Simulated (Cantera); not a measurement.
Cantera with NASA thermochemical tables; ideal gases at 1 bar, condensed phases pure. Values are per mole of reaction as written; species without (g) are pure solids or liquids, kept so even where they would boil at 1 bar. TiO: taken at fixed stoichiometry.

Q: Between 1625 and 2125 K, where is each reaction favourable under standard conditions?
- 4 TiO + 3 NO2(g) = Ti4O7 + 3 NO(g)
- Ti2O3 + O(g) = 2 TiO2

A: 
- 4 TiO + 3 NO2(g) = Ti4O7 + 3 NO(g): ΔG° is -1039 kJ at 1625 K and -1036 kJ at 2125 K; it stays negative (K > 1). ΔH° is -1028 kJ and ΔS° 4 J/K at 2125 K.
- Ti2O3 + O(g) = 2 TiO2: ΔG° is -369 kJ at 1625 K and -283 kJ at 2125 K; it stays negative (K > 1). ΔH° is -754 kJ and ΔS° -222 J/K at 2125 K.
